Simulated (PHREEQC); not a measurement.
## City or well water: speciation

A made-up water analysis in mmol/kgw, 25 °C, pH 7.44, pe -1.3:

| constituent | mmol/kgw |
|---|---|
| Na | 0.42 |
| K | 0.0612 |
| Ca | 0.557 |
| Mg | 0.00438 |
| Cl | 0.154 |
| S(6) | 0.156 |
| Alkalinity (meq/kgw) | 1.16 |
| Sr | 0.0332 |
| Zn | 0.0454 |
| Ba | 0.02 |

Valence states are taken as typed.

The numbers come from PHREEQC with the ion-association model, phreeqc.dat.

Precipitation was switched off in this run.

Question: Estimate the specific conductance, charge-balance error.

Answer: specific conductance 175 µS/cm; charge-balance error 5.3 %.

Question: In which forms is Sr present?

Answer: Sr+2 97 %, SrSO4 1.8 %, SrHCO3+ 1.3 % of the Sr.

Examples of supersaturated solids here: Barite. Others may be too. The database's zinc carbonate complexes are estimates, stronger than later reviews accept.
